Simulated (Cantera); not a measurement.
Cantera with NASA thermochemical tables; ideal gases at 1 bar, condensed phases pure. Values are per mole of reaction as written; species without (g) are pure solids or liquids, kept so even where they would boil at 1 bar.

Cr + NO(g) ⇌ O(g) + CrN

```json
[
 {"T (K)": "300", "ΔH° (kJ)": "40.6", "ΔS° (J/K)": "-36.0", "ΔG° (kJ)": "51.4", "log10 K": "-8.96"},
 {"T (K)": "1175", "ΔH° (kJ)": "___", "ΔS° (J/K)": "___", "ΔG° (kJ)": "___", "log10 K": "___"},
 {"T (K)": "1225", "ΔH° (kJ)": "50.7", "ΔS° (J/K)": "-18.6", "ΔG° (kJ)": "73.6", "log10 K": "-3.14"},
 {"T (K)": "1275", "ΔH° (kJ)": "51.0", "ΔS° (J/K)": "-18.4", "ΔG° (kJ)": "74.5", "log10 K": "-3.05"},
 {"T (K)": "1325", "ΔH° (kJ)": "___", "ΔS° (J/K)": "___", "ΔG° (kJ)": "___", "log10 K": "___"},
 {"T (K)": "1375", "ΔH° (kJ)": "51.3", "ΔS° (J/K)": "-18.2", "ΔG° (kJ)": "76.3", "log10 K": "-2.90"},
 {"T (K)": "1425", "ΔH° (kJ)": "___", "ΔS° (J/K)": "___", "ΔG° (kJ)": "___", "log10 K": "___"},
 {"T (K)": "1475", "ΔH° (kJ)": "51.5", "ΔS° (J/K)": "-18.1", "ΔG° (kJ)": "78.1", "log10 K": "-2.77"},
 {"T (K)": "1525", "ΔH° (kJ)": "___", "ΔS° (J/K)": "___", "ΔG° (kJ)": "___", "log10 K": "___"},
 {"T (K)": "1575", "ΔH° (kJ)": "51.4", "ΔS° (J/K)": "-18.1", "ΔG° (kJ)": "79.9", "log10 K": "-2.65"}
]
```

Task: Fill in the missing entries.

Result: 
- 1175, ΔH° (kJ): 50.5
- 1175, ΔS° (J/K): -18.8
- 1175, ΔG° (kJ): 72.6
- 1175, log10 K: -3.23
- 1325, ΔH° (kJ): 51.1
- 1325, ΔS° (J/K): -18.3
- 1325, ΔG° (kJ): 75.4
- 1325, log10 K: -2.97
- 1425, ΔH° (kJ): 51.4
- 1425, ΔS° (J/K): -18.1
- 1425, ΔG° (kJ): 77.2
- 1425, log10 K: -2.83
- 1525, ΔH° (kJ): 51.5
- 1525, ΔS° (J/K): -18.1
- 1525, ΔG° (kJ): 79.0
- 1525, log10 K: -2.71
